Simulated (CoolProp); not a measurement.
The fluid at 293.15 K and 18.8 MPa flows at 0.059 m/s in a round tube of 25 mm bore and 15 µm roughness, fully developed (64/Re and Nu = 3.66 if laminar; Colebrook and Gnielinski if turbulent). The same conditions are run with several fluids, on thermodynamics alone (safety and materials aside).

Values from CoolProp's reference Helmholtz-energy equation of state of each fluid (n-dodecane: Lemmon 2004; isobutane: Bücker 2006; c-C4F8 (RC318): Platzer 1990; R125: Lemmon 2005). The equations of Platzer and Polt are older, rougher fits.

| fluid | Reynolds number | Darcy friction factor | pressure drop (Pa/m) | heat-transfer coefficient (W/(m² K)) | mass flow (kg/h) |
|---|---|---|---|---|---|
| n-dodecane | 603 | 0.106 | 5.63 | 20.9 | 79.4 |
| isobutane | 4220 | 0.0399 | 1.63 | ? | ? |
| c-C4F8 (RC318) | 4190 | ? | 4.48 | 104 | 168 |
| R125 | 8860 | ? | ? | 165 | 141 |

Task: Fill in the missing entries.

Result: 
- isobutane, heat-transfer coefficient (W/(m² K)): 117
- isobutane, mass flow (kg/h): 61.1
- c-C4F8 (RC318), Darcy friction factor: 0.0400
- R125, Darcy friction factor: 0.0328
- R125, pressure drop (Pa/m): 3.08

Transport values come from each fluid's own correlations; those of c-C4F8 (RC318) are estimates that may be off by 10 % or more.
